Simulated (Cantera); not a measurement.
Input (Python, Cantera) and output of one run.

```python
import numpy as np
import cantera as ct

gas_names = """
    O2 SO2
""".split()
cond_names = """
    Fe(c) FeO(s) FeS(L) Fe2O3(s) Fe3O4(s)
""".split()


# ... load() reads the species with a 1 bar reference pressure and builds the phases ...
species = {s.name: s for s in load("nasa_gas.yaml", gas_names) + load("nasa_condensed.yaml", cond_names)}
T = 1600
g = {n: (s.thermo.h(T) - T * s.thermo.s(T)) / (ct.gas_constant * T * np.log(10)) for n, s in species.items()}
valid = cond_names  # the entries whose range holds T


def stable(la, lb):
    # potentials (over RT ln 10) of the two non-metals from log10 p(O2) and log10 p(SO2) in bar
    mu = {}
    mu["O"] = (g["O2"] + la) / 2
    mu["S"] = (g["SO2"] + lb - 2 * mu["O"]) / 1
    cost = {}
    for n in valid:
        c = species[n].composition
        cost[n] = (g[n] - sum(c.get(e, 0) * m for e, m in mu.items())) / c["Fe"]
    return min(cost, key=cost.get)


results = []
for lb in [1, -0.4, -1.7, -3.1, -4.5, -5.8, -7.2, -8.5, -9.9, -11.3, -12.6, -14]:
    row = [stable(la, lb) for la in [-24, -22.9, -21.8, -20.7, -19.7, -18.6, -17.5, -16.4, -15.3, -14.2, -13.1, -12, -11, -9.9, -8.8, -7.7, -6.6, -5.5, -4.4, -3.3, -2.3, -1.2, -0.1, 1]]
    results.append(row)
    print(f"{lb:6.1f}  " + " ".join(f"{valid.index(n):x}" for n in row))
print("key: " + ", ".join(f"{i:x} {n}" for i, n in enumerate(valid)))
```

Result:

```
   1.0  2 2 2 2 2 2 2 2 2 2 2 2 2 2 2 2 4 4 4 4 4 3 3 3
  -0.4  2 2 2 2 2 2 2 2 2 2 2 2 2 2 2 1 4 4 4 4 4 3 3 3
  -1.7  2 2 2 2 2 2 2 2 2 2 2 2 2 2 2 1 4 4 4 4 4 3 3 3
  -3.1  2 2 2 2 2 2 2 2 2 2 2 2 2 2 1 1 4 4 4 4 4 3 3 3
  -4.5  2 2 2 2 2 2 2 2 2 2 2 2 2 1 1 1 4 4 4 4 4 3 3 3
  -5.8  2 2 2 2 2 2 2 2 2 2 2 2 1 1 1 1 4 4 4 4 4 3 3 3
  -7.2  2 2 2 2 2 2 2 2 2 2 2 0 1 1 1 1 4 4 4 4 4 3 3 3
  -8.5  2 2 2 2 2 2 2 2 2 0 0 0 1 1 1 1 4 4 4 4 4 3 3 3
  -9.9  2 2 2 2 2 2 2 2 0 0 0 0 1 1 1 1 4 4 4 4 4 3 3 3
 -11.3  2 2 2 2 2 2 2 0 0 0 0 0 1 1 1 1 4 4 4 4 4 3 3 3
 -12.6  2 2 2 2 2 2 0 0 0 0 0 0 1 1 1 1 4 4 4 4 4 3 3 3
 -14.0  2 2 2 2 0 0 0 0 0 0 0 0 1 1 1 1 4 4 4 4 4 3 3 3
key: 0 Fe(c), 1 FeO(s), 2 FeS(L), 3 Fe2O3(s), 4 Fe3O4(s)
```

Cantera with NASA thermochemical tables; ideal gases at 1 bar, condensed phases pure. FeO, FeS: taken at fixed stoichiometry. Part of the grid cannot be reached: there another gas would pass 10 bar, or a non-metal would condense.
